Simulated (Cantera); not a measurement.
Predominance diagram of Ti at 900 K against the partial pressures of O2 and N2 (log10, bar). Source: NASA polynomial tables (part measured, part estimated), evaluated in Cantera. Candidates: Ti(α), TiN(s), TiO(s), TiO2(rutile), Ti2O3(s), Ti3O5(s), Ti4O7(s). Only these pure phases compete in this equilibrium. TiN, TiO: taken at fixed stoichiometry. Not in the tables: Magnéli phases beyond Ti4O7, Ti2N.

```
log p(N2) \ log p(O2)
        columns: -45, -42.3, -39.6, -36.9, -34.2, -31.5, -28.8, -26.1, -23.4, -20.6, -17.9, -15.2, -12.5, -9.8, -7.1, -4.4, -1.7, 1
      1  A A A A A A B B B B B B B B B B B B
   -1.8  A A A A A B B B B B B B B B B B B B
   -4.6  A A A A A B B B B B B B B B B B B B
   -7.3  A A A A C B B B B B B B B B B B B B
  -10.1  A A A A C B B B B B B B B B B B B B
  -12.9  A A A D C B B B B B B B B B B B B B
  -15.7  A A D D C B B B B B B B B B B B B B
  -18.4  A A D D C B B B B B B B B B B B B B
  -21.2  A E D D C B B B B B B B B B B B B B
    -24  E E D D C B B B B B B B B B B B B B
```

A: TiN(s); B: TiO2(rutile); C: Ti4O7(s); D: Ti2O3(s); E: TiO(s).
